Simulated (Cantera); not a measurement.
A perfectly stirred reactor is fed with 0.907 % C2H6, 4.63 % O2, 94.5 % N2, equivalence ratio 0.69, at 7.00 bar; it is held at 1200 K, and followed from long to short residence time.

Detailed kinetics in Cantera: GRI-Mech 3.0 (53 species, 325 reactions). The temperature is held fixed by assumption; the heat of reaction is taken as removed at once.

Q: Predict: x(C2H6) at τ = 8.40 s; x(O2) at τ = 8.40 s; x(NO2) at τ = 8.40 s; x(OH) at τ = 8.40 s; x(NO) at τ = 8.40 s; x(C2H6) at τ = 36.0 ms; x(O2) at τ = 36.0 ms; x(NO2) at τ = 36.0 ms; x(OH) at τ = 36.0 ms; x(NO) at τ = 36.0 ms.

A: 
```
Property                 Result
----------------------  -------
x(C2H6) at τ = 8.40 s   2.07e-6
x(O2) at τ = 8.40 s      0.0146
x(NO2) at τ = 8.40 s    4.62e-8
x(OH) at τ = 8.40 s     8.45e-7
x(NO) at τ = 8.40 s     2.14e-8
x(C2H6) at τ = 36.0 ms  7.83e-5
x(O2) at τ = 36.0 ms     0.0175
x(NO2) at τ = 36.0 ms   4.44e-9
x(OH) at τ = 36.0 ms    4.17e-6
x(NO) at τ = 36.0 ms    8.80e-9
```
